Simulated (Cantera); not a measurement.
A perfectly stirred reactor is fed with C₂H₄ : O₂ : N₂ = 1 : 7.5 : 28.2 (molar parts), equivalence ratio 0.40, at 5.00 bar; it is adiabatic with a 473 K inlet, and is followed from long to short residence time, starting on the burning branch (τ in s: 0.16, 0.061, 0.023, 0.0088, 0.0033, 0.0013, 0.00048, 0.00018, 7e-05).

Cantera simulation using GRI-Mech 3.0 (53 species, 325 reactions); the numbers are that mechanism's predictions, not measurements. GRI-Mech 3.0 was tuned for natural gas; its chemistry of ethylene as a main component is partial and can be far from experiment.

x: mole fraction; the columns are a selection and need not sum to one.

```
τ (s)    T (K)    x C₂H₄   x O₂     x HCN    x HCO  x C₂H₂
-------  -----  --------  -----  --------  -------  ------
0.16      1520   6.98e-6  0.123  6.43e-10  1.44e-9     [?]
0.061     1518   1.30e-5  0.123   1.14e-9  3.87e-9     [?]
0.023     1514   2.39e-5  0.123   1.74e-9  1.07e-8     [?]
0.0088    1507   4.36e-5  0.123   2.19e-9  2.93e-8     [?]
0.0033    1493   8.26e-5  0.124   2.23e-9  8.29e-8     [?]
0.0013    1460  0.000174  0.126   1.89e-9  2.25e-7     [?]
0.00048    473    0.0272  0.204    <1e-12   <1e-12  <1e-12
0.00018    473    0.0272  0.204    <1e-12   <1e-12  <1e-12
7.0e-5     473    0.0272  0.204    <1e-12   <1e-12  <1e-12
```

Task: Fill in the missing entries.

Result: 
- 0.16, x C₂H₂: 1.35e-6
- 0.061, x C₂H₂: 1.93e-6
- 0.023, x C₂H₂: 2.65e-6
- 0.0088, x C₂H₂: 3.49e-6
- 0.0033, x C₂H₂: 4.54e-6
- 0.0013, x C₂H₂: 6.18e-6
